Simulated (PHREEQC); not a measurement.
Predominance of As at 40 °C: total As 2e-05 mol/kgw, in an inert sodium salt; pH is set by adding NaOH or an inert acid, and the ionic strength runs from 0.10 to 0.56 mol/kgw over the map. No CO2 enters from the air. The second axis is pe, inside the stability field of water, with full redox equilibrium. Solids allowed: Arsenolite, As_native. Others were left out.  Each point names the form that holds most of the As.

Computed with PHREEQC (ion-association model, wateq4f.dat).

### Question
Which form predominates at each of these points? (1) pH 1, pe 5 (Eh 0.31 V); (2) pH 5, pe 6 (Eh 0.37 V); (3) pH 13, pe 0 (Eh 0.00 V); (4) pH 5, pe 5 (Eh 0.31 V).

### Answer
(1) H3AsO3 (aq); (2) H2AsO4-; (3) AsO4-3; (4) H2AsO4-.

Phases and species missing from the database can't appear, and slow reactions may keep a real system off this map. At this temperature some constants are extrapolated from 25 °C, and those without enthalpy data are left unchanged.
